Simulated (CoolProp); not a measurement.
Vapour-liquid equilibrium of R125 (1) + CF3OCH3 (HFE-143m) (2) at 0.921 MPa; x and y are mole fractions of (1).

Computed with CoolProp (multi-fluid Helmholtz-energy mixture model, Lemmon 2005 and Akasaka 2012; pair parameters Bell 2016).

```
x      bubble temperature (°C)  y at the bubble point  dew temperature at overall composition x (°C)  liquid density (mol/L)
-----  -----------------------  ---------------------  ---------------------------------------------  ----------------------
0.05                      40.2                  0.086                                           41.0                   10.34
0.125                     37.3                  0.207                                           39.3                   10.39
0.2                       34.4                  0.318                                           37.4                   10.43
0.275                     31.7                  0.418                                           35.6                   10.47
0.35                      29.0                  0.509                                           33.6                   10.50
0.425                     26.5                  0.591                                           31.5                   10.53
0.5                       24.1                  0.664                                           29.3                   10.56
0.575                     21.7                  0.731                                           27.0                   10.57
0.65                      19.5                  0.790                                           24.6                   10.58
0.725                     17.4                  0.843                                           21.9                   10.59
0.8                       15.4                  0.892                                           19.1                   10.59
0.875                     13.5                  0.935                                           16.1                   10.59
0.95                      11.6                  0.975                                           12.8                   10.58
```

No azeotrope shows between x = 0.05 and 0.95.

The pair parameters rest on a limited set of measurements; away from them the model extrapolates.
